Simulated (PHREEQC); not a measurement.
PHREEQC input (ion-association model, wateq4f.dat):

```
SOLUTION 1
  temp 52
  units mg/kgw
  pH 3.57
  pe 11
  Na 1120
  K 919
  Ca 52.1
  Mg 125
  Cl 1670 charge
  S(6) 4210 as SO4
  Zn 34.5
  Sr 2.9
  B 0.233
  Al 2.49
  Cu(2) 46.1
  Fe(3) 2.41
END
```

Output (species under 1e-12 mol/kgw left out):

```
Initial solution 1.

-----------------------------Solution composition------------------------------

	Elements           Molality       Moles

	Al                9.229e-05   9.229e-05
	B                 2.155e-05   2.155e-05
	Ca                1.300e-03   1.300e-03
	Cl                1.460e-03   1.460e-03  Charge balance
	Cu(2)             7.255e-04   7.255e-04
	Fe(3)             4.315e-05   4.315e-05
	K                 2.350e-02   2.350e-02
	Mg                5.141e-03   5.141e-03
	Na                4.872e-02   4.872e-02
	S(6)              4.382e-02   4.382e-02
	Sr                3.310e-05   3.310e-05
	Zn                5.278e-04   5.278e-04

----------------------------Description of solution----------------------------

                                       pH  =   3.570
                                       pe  =  11.000
                        Activity of water  =   0.998
                 Ionic strength (mol/kgw)  =   1.091e-01
                       Mass of water (kg)  =   1.000e+00
                 Total alkalinity (eq/kg)  =  -1.114e-03
                       Temperature (°C)  =  52.00
                  Electrical balance (eq)  =   1.801e-14
 Percent error, 100*(Cat-|An|)/(Cat+|An|)  =   0.00
                               Iterations  =   7
                                  Total H  = 1.110136e+02
                                  Total O  = 5.568163e+01

----------------------------Distribution of species----------------------------

                                               Log       Log       Log    mole V
   Species          Molality    Activity  Molality  Activity     Gamma  cm³/mol

   H+              3.304e-04   2.692e-04    -3.481    -3.570    -0.089      0.00
   OH-             2.969e-10   2.211e-10    -9.527    -9.655    -0.128     (0)
   H2O             5.551e+01   9.980e-01     1.744    -0.001     0.000     18.25
Al            9.229e-05
   AlSO4+          6.120e-05   4.657e-05    -4.213    -4.332    -0.119     (0)
   Al(SO4)2-       2.453e-05   1.866e-05    -4.610    -4.729    -0.119     (0)
   Al+3            5.994e-06   9.457e-07    -5.222    -6.024    -0.802     (0)
   AlOH+2          5.119e-07   1.837e-07    -6.291    -6.736    -0.445     (0)
   Al(OH)2+        5.143e-08   3.980e-08    -7.289    -7.400    -0.111     (0)
   AlHSO4+2        4.468e-09   1.539e-09    -8.350    -8.813    -0.463     (0)
   Al(OH)3         1.105e-10   1.133e-10    -9.957    -9.946     0.011     (0)
   Al(OH)4-        1.807e-12   1.375e-12   -11.743   -11.862    -0.119     (0)
B             2.155e-05
   H3BO3           2.155e-05   2.210e-05    -4.666    -4.656     0.011     (0)
   H2BO3-          1.023e-10   7.425e-11    -9.990   -10.129    -0.139     (0)
Ca            1.300e-03
   CaSO4           6.511e-04   6.676e-04    -3.186    -3.175     0.011     (0)
   Ca+2            6.467e-04   2.350e-04    -3.189    -3.629    -0.440     (0)
   CaHSO4+         2.081e-06   1.594e-06    -5.682    -5.797    -0.116     (0)
Cl            1.460e-03
   Cl-             1.457e-03   1.089e-03    -2.837    -2.963    -0.126     (0)
   CuCl+           1.772e-06   1.334e-06    -5.752    -5.875    -0.123     (0)
   ZnCl+           9.391e-07   7.072e-07    -6.027    -6.150    -0.123     (0)
   FeCl+2          8.299e-09   2.893e-09    -8.081    -8.539    -0.458     (0)
   CuCl2           9.945e-10   1.020e-09    -9.002    -8.991     0.011     (0)
   ZnCl2           8.687e-10   8.908e-10    -9.061    -9.050     0.011     (0)
   ZnOHCl          1.056e-11   1.083e-11   -10.976   -10.965     0.011     (0)
   FeCl2+          8.381e-12   6.421e-12   -11.077   -11.192    -0.116     (0)
   ZnCl3-          1.677e-12   1.263e-12   -11.775   -11.899    -0.123     (0)
Cu(2)         7.255e-04
   Cu+2            3.622e-04   1.354e-04    -3.441    -3.868    -0.427     (0)
   CuSO4           3.614e-04   3.706e-04    -3.442    -3.431     0.011     (0)
   CuCl+           1.772e-06   1.334e-06    -5.752    -5.875    -0.123     (0)
   CuOH+           6.668e-09   5.022e-09    -8.176    -8.299    -0.123     (0)
   CuCl2           9.945e-10   1.020e-09    -9.002    -8.991     0.011     (0)
   Cu2(OH)2+2      3.743e-10   1.289e-10    -9.427    -9.890    -0.463     (0)
   Cu(OH)2         3.794e-11   3.891e-11   -10.421   -10.410     0.011     (0)
Fe(3)         4.315e-05
   Fe(OH)2+        1.674e-05   1.296e-05    -4.776    -4.887    -0.111     (0)
   FeOH+2          1.184e-05   4.127e-06    -4.927    -5.384    -0.458     (0)
   FeSO4+          1.119e-05   8.600e-06    -4.951    -5.066    -0.114     (0)
   Fe(SO4)2-       3.056e-06   2.341e-06    -5.515    -5.631    -0.116     (0)
   Fe+3            2.544e-07   4.013e-08    -6.595    -7.396    -0.802     (0)
   FeHSO4+2        1.985e-08   6.838e-09    -7.702    -8.165    -0.463     (0)
   Fe(OH)3         1.776e-08   1.822e-08    -7.750    -7.740     0.011     (0)
   Fe2(OH)2+4      1.171e-08   1.648e-10    -7.931    -9.783    -1.852     (0)
   FeCl+2          8.299e-09   2.893e-09    -8.081    -8.539    -0.458     (0)
   Fe3(OH)4+5      3.553e-11   4.545e-14   -10.449   -13.342    -2.893     (0)
   FeCl2+          8.381e-12   6.421e-12   -11.077   -11.192    -0.116     (0)
K             2.350e-02
   K+              2.102e-02   1.571e-02    -1.677    -1.804    -0.126     (0)
   KSO4-           2.482e-03   1.921e-03    -2.605    -2.716    -0.111     (0)
Mg            5.141e-03
   MgSO4           3.342e-03   3.427e-03    -2.476    -2.465     0.011     (0)
   Mg+2            1.799e-03   6.839e-04    -2.745    -3.165    -0.420     (0)
   MgOH+           1.093e-10   8.612e-11    -9.962   -10.065    -0.103     (0)
Na            4.872e-02
   Na+             4.571e-02   3.508e-02    -1.340    -1.455    -0.115     (0)
   NaSO4-          3.003e-03   2.324e-03    -2.523    -2.634    -0.111     (0)
S(6)          4.382e-02
   SO4-2           3.273e-02   1.130e-02    -1.485    -1.947    -0.462     (0)
   MgSO4           3.342e-03   3.427e-03    -2.476    -2.465     0.011     (0)
   NaSO4-          3.003e-03   2.324e-03    -2.523    -2.634    -0.111     (0)
   KSO4-           2.482e-03   1.921e-03    -2.605    -2.716    -0.111     (0)
   HSO4-           7.414e-04   5.642e-04    -3.130    -3.249    -0.119     (0)
   CaSO4           6.511e-04   6.676e-04    -3.186    -3.175     0.011     (0)
   CuSO4           3.614e-04   3.706e-04    -3.442    -3.431     0.011     (0)
   ZnSO4           2.531e-04   2.595e-04    -3.597    -3.586     0.011     (0)
   AlSO4+          6.120e-05   4.657e-05    -4.213    -4.332    -0.119     (0)
   Zn(SO4)2-2      5.718e-05   1.969e-05    -4.243    -4.706    -0.463     (0)
   Al(SO4)2-       2.453e-05   1.866e-05    -4.610    -4.729    -0.119     (0)
   SrSO4           1.698e-05   1.741e-05    -4.770    -4.759     0.011     (0)
   FeSO4+          1.119e-05   8.600e-06    -4.951    -5.066    -0.114     (0)
   Fe(SO4)2-       3.056e-06   2.341e-06    -5.515    -5.631    -0.116     (0)
   CaHSO4+         2.081e-06   1.594e-06    -5.682    -5.797    -0.116     (0)
   FeHSO4+2        1.985e-08   6.838e-09    -7.702    -8.165    -0.463     (0)
   AlHSO4+2        4.468e-09   1.539e-09    -8.350    -8.813    -0.463     (0)
Sr            3.310e-05
   SrSO4           1.698e-05   1.741e-05    -4.770    -4.759     0.011     (0)
   Sr+2            1.612e-05   5.905e-06    -4.793    -5.229    -0.436     (0)
Zn            5.278e-04
   ZnSO4           2.531e-04   2.595e-04    -3.597    -3.586     0.011     (0)
   Zn+2            2.166e-04   8.098e-05    -3.664    -4.092    -0.427     (0)
   Zn(SO4)2-2      5.718e-05   1.969e-05    -4.243    -4.706    -0.463     (0)
   ZnCl+           9.391e-07   7.072e-07    -6.027    -6.150    -0.123     (0)
   ZnOH+           2.811e-09   2.153e-09    -8.551    -8.667    -0.116     (0)
   ZnCl2           8.687e-10   8.908e-10    -9.061    -9.050     0.011     (0)
   ZnOHCl          1.056e-11   1.083e-11   -10.976   -10.965     0.011     (0)
   ZnCl3-          1.677e-12   1.263e-12   -11.775   -11.899    -0.123     (0)

------------------------------Saturation indices-------------------------------

  Phase               SI** log IAP   log K(325 K,   1 atm)

  Al(OH)3(a)       -4.50      4.68    9.19  Al(OH)3
  AlumK            -7.00    -11.73   -4.73  KAl(SO4)2:12H2O
  Alunite           2.10     -2.36   -4.46  KAl3(SO4)2(OH)6
  Antlerite        -7.57      0.72    8.29  Cu3(OH)4SO4
  Atacamite        -6.19      0.01    6.20  Cu2(OH)3Cl
  Basaluminite    -13.05      9.65   22.70  Al4(OH)10SO4
  Bianchite        -4.27     -6.04   -1.77  ZnSO4:6H2O
  Boehmite         -2.18      4.68    6.87  AlOOH
  Brochantite     -11.35      3.99   15.34  Cu4(OH)6SO4
  Brucite         -11.22      3.97   15.19  Mg(OH)2
  Celestite        -0.43     -7.18   -6.75  SrSO4
  Chalcanthite     -3.27     -5.82   -2.55  CuSO4:5H2O
  Cu(OH)2          -4.44      3.27    7.71  Cu(OH)2
  CuOCuSO4        -11.91     -2.54    9.36  CuO:CuSO4
  CuSO4            -7.72     -5.82    1.91  CuSO4
  Diaspore         -0.69      4.68    5.38  AlOOH
  Epsomite         -3.15     -5.12   -1.97  MgSO4:7H2O
  Fe(OH)2.7Cl.3     4.39      1.35   -3.04  Fe(OH)2.7Cl0.3
  Fe(OH)3(a)       -1.58      3.31    4.89  Fe(OH)3
  Gibbsite         -2.04      4.68    6.72  Al(OH)3
  Goethite          5.19      3.31   -1.88  FeOOH
  Goslarite        -4.29     -6.04   -1.76  ZnSO4:7H2O
  Gypsum           -0.95     -5.58   -4.63  CaSO4:2H2O
  H2(g)           -29.14    -32.40   -3.26  H2
  H2O(g)           -0.87     -0.00    0.87  H2O
  Halite           -6.06     -4.42    1.64  NaCl
  Hematite         12.51      6.62   -5.89  Fe2O3
  Jarosite(ss)      3.01     -6.82   -9.83  (K0.77Na0.03H0.2)Fe3(SO4)2(OH)6
  Jarosite-K        4.64     -6.47  -11.11  KFe3(SO4)2(OH)6
  Jarosite-Na       1.36     -6.12   -7.48  NaFe3(SO4)2(OH)6
  JarositeH         0.51     -8.24   -8.75  (H3O)Fe3(SO4)2(OH)6
  Jurbanite        -1.17     -4.40   -3.23  AlOHSO4
  Langite         -10.39      3.99   14.38  Cu4(OH)6SO4:H2O
  Maghemite         0.24      6.62    6.39  Fe2O3
  Melanothallite  -12.77     -9.79    2.98  CuCl2
  Mirabilite       -4.91     -4.87    0.04  Na2SO4:10H2O
  O2(g)           -16.56    -19.60   -3.04  O2
  Portlandite     -17.40      3.51   20.91  Ca(OH)2
  Tenorite         -3.42      3.27    6.69  CuO
  Thenardite       -4.64     -4.86   -0.21  Na2SO4
  Zincite(c)       -6.76      3.05    9.81  ZnO
  Zincosite        -7.88     -6.04    1.84  ZnSO4
  Zn(OH)2-a        -9.40      3.05   12.45  Zn(OH)2
  Zn(OH)2-b        -8.70      3.05   11.75  Zn(OH)2
  Zn(OH)2-c        -9.15      3.05   12.20  Zn(OH)2
  Zn(OH)2-e        -8.45      3.05   11.50  Zn(OH)2
  Zn(OH)2-g        -8.66      3.05   11.71  Zn(OH)2
  Zn2(OH)2SO4     -10.49     -2.99    7.50  Zn2(OH)2SO4
  Zn2(OH)3Cl      -15.64     -0.44   15.20  Zn2(OH)3Cl
  Zn3O(SO4)2      -24.28     -9.03   15.25  ZnO:2ZnSO4
  Zn4(OH)6SO4     -25.30      3.10   28.40  Zn4(OH)6SO4
  Zn5(OH)8Cl2     -36.33      2.17   38.50  Zn5(OH)8Cl2
  ZnCl2           -15.98    -10.02    5.97  ZnCl2
  ZnMetal         -49.61    -26.09   23.52  Zn
  ZnO(a)           -8.26      3.05   11.31  ZnO
  ZnSO4:H2O        -4.82     -6.04   -1.22  ZnSO4:H2O

**For a gas, SI = log10(fugacity). Fugacity = pressure * phi / 1 atm.
  For ideal gases, phi = 1.
```

No solid was allowed to form. The solution is supersaturated, for example in Jarosite-K, Jarosite-Na, so a real one may precipitate; this is no full list. Away from 25 °C the constants follow the database's enthalpies or fits; those with neither stay at their 25 °C values. Rows of some solids may be left out of the saturation table. Solids whose constants lack an enthalpy keep their 25 °C log K in the table.
